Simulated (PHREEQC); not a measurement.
30 mol of SiO2(a) (SiO2) is brought to equilibrium with 1 kg of water, at 25 °C and several pressures. No CO2 enters from the air. Names ending in (a), (am) or -a are amorphous solids. The run lets SiO2(a) precipitate or redissolve, and no other solid.

Base run: PHREEQC, Pitzer model, pitzer.dat. Each further column changes one thing. The table gives pH.

| P (atm) | base | temperature from 25 to 60 °C | temperature from 25 to 90 °C |
|---|---|---|---|
| 1 | 6.24 | 5.89 | 5.67 |
| 50 | 6.23 | 5.88 | 5.66 |
| 100 | 6.21 | 5.86 | 5.65 |
| 200 | 6.18 | 5.84 | 5.62 |
| 300 | 6.15 | 5.81 | 5.60 |
| 500 | 6.10 | 5.76 | 5.55 |
| 600 | 6.07 | 5.74 | 5.53 |
| 800 | 6.02 | 5.69 | 5.48 |
| 1000 | 5.97 | 5.64 | 5.44 |

 Constants without temperature data keep their 25 °C values here.
